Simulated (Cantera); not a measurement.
## Reactions in the system Cr-N-O

Cantera with NASA thermochemical tables; ideal gases at 1 bar, condensed phases pure. Values are per mole of reaction as written; species without (g) are pure solids or liquids, kept so even where they would boil at 1 bar.

2 CrO₃(g) + 7 N₂(g) = 2 CrN + 6 N₂O(g)

| T (K) | ΔH° (kJ) | ΔS° (J/K) | ΔG° (kJ) | log10 K |
|---|---|---|---|---|
| 300 | 840.8 | -479.1 | 984.5 | -171.42 |
| 475 | 844.7 | -469.1 | 1067.5 | -117.39 |
| 575 | 847.7 | -463.3 | 1114.1 | -101.21 |
| 675 | 851.4 | -457.4 | 1160.1 | -89.77 |
| 775 | 855.5 | -451.7 | 1205.6 | -81.25 |
| 875 | 860.1 | -446.1 | 1250.5 | -74.65 |
| 975 | 865.0 | -440.9 | 1294.8 | -69.37 |
| 1075 | 870.1 | -435.8 | 1338.7 | -65.04 |
| 1175 | 875.5 | -431.0 | 1382.0 | -61.44 |
| 1275 | 881.1 | -426.5 | 1424.9 | -58.37 |
| 1375 | 886.9 | -422.1 | 1467.3 | -55.74 |

5 O₃(g) + 6 CrN = 3 Cr₂O₃ + 6 NO(g)

```tsv
T (K)	ΔH° (kJ)	ΔS° (J/K)	ΔG° (kJ)	log10 K
300	-2862.8	85.8	-2888.6	502.93
475	-2860.4	92.8	-2904.5	319.39
575	-2860.8	92.0	-2913.7	264.69
675	-2861.6	90.8	-2922.9	226.18
775	-2862.4	89.6	-2931.9	197.60
875	-2863.4	88.5	-2940.8	175.55
975	-2864.6	87.2	-2949.6	158.02
1075	-2865.8	86.0	-2958.2	143.74
1175	-2866.7	85.2	-2966.8	131.89
1275	-2867.6	84.4	-2975.3	121.89
1375	-2868.8	83.6	-2983.7	113.34
```

8 O(g) + Cr₂N = NO₂(g) + 2 CrO₃(g)

```tsv
T (K)	ΔH° (kJ)	ΔS° (J/K)	ΔG° (kJ)	log10 K
300	-2419.6	-581.4	-2245.2	390.91
475	-2433.4	-618.0	-2139.8	235.31
575	-2439.7	-630.1	-2077.4	188.71
675	-2445.3	-639.1	-2013.9	155.84
775	-2450.4	-646.1	-1949.6	131.40
875	-2455.2	-652.0	-1884.7	112.51
975	-2460.0	-657.2	-1819.2	97.46
1075	-2464.7	-661.8	-1753.3	85.19
1175	-2469.6	-666.1	-1686.9	74.99
1275	-2474.5	-670.1	-1620.1	66.37
1375	-2479.5	-673.9	-1552.9	58.99
```
